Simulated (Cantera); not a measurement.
Input: 1 mol SiC, a varied amount of H2O, 2.5 mol H2, held at 31.0 Pa.

Method: chemical equilibrium by Gibbs-energy minimisation in Cantera with the NASA 1993 tables (ideal gas, pure condensed phases). Candidate condensed phases: C, C6H6, C7H8, C8H18, H2O, Si, SiC, SiO2; 123 gas species. Mutual solubility and eutectic melting of coexisting phases are not modelled. The tables hold silica as quartz up to 1696 K and as liquid above; real silica turns to tridymite and cristobalite and melts near 1996 K. The numbers say what is thermodynamically allowed, not how fast it happens.

Stable condensed phases, one row left out:

```
T in K \ n(H2O) in mol
         0.0026 0.0063  0.016  0.039  0.095   0.24   0.58    1.4    3.6
   2048       A      A      A      A      B      B      B      C      C
   1973       A      A      B      B      B      B      B      B      C
   1898       B      B      B      B      B      B      B      B      C
   1823       B      B      B      B      B      B      B      B      D
   1748       B      B      B      B      B      B      B      B      D
   1673       B      B      B      B      B      B      B      B      D
   1598       B      B      B      B      B      B      B      B      D
   1523       B      B      B      B      B      B      B      B      D
   1448       B      B      B      B      B      B      B      B      D
   1373       B      B      B      B      B      B      E      E      D
   1223       B      E      E      E      E      E      E      E      D
```

A: C + SiC; B: SiC; C: gas only; D: SiO2; E: SiC + SiO2.

Task: Give the row for 1298 K.

Result: 0.0026: SiC; 0.0063: SiC; 0.016: SiC; 0.039: SiC; 0.095: SiC + SiO2; 0.24: SiC + SiO2; 0.58: SiC + SiO2; 1.4: SiC + SiO2; 3.6: SiO2.
